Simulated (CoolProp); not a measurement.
The fluid at 397.63 K and 0.0564 MPa is throttled through a valve to 0.0262 MPa with no heat exchange. The same conditions are run with several fluids, on thermodynamics alone (safety and materials aside).

Model: reference Helmholtz-energy equation of state of each fluid (n-octane: Beckmüller 2019; R124: de Vries 1995; diethyl ether: Thol 2014; cyclopentane: Gedanitz 2015; R1123: Akasaka 2020), in CoolProp.

**Question.** Rank n-octane, R124, diethyl ether, cyclopentane, R1123 by temperature change (K), highest first.

**Answer.** R1123 (-0.2), R124 (-0.3), diethyl ether (-0.4), cyclopentane (-0.5), n-octane (-0.9)

```csv
fluid,final density (kg/m³)
n-octane,0.920
R124,1.08
diethyl ether,0.590
cyclopentane,0.559
R1123,0.651
```
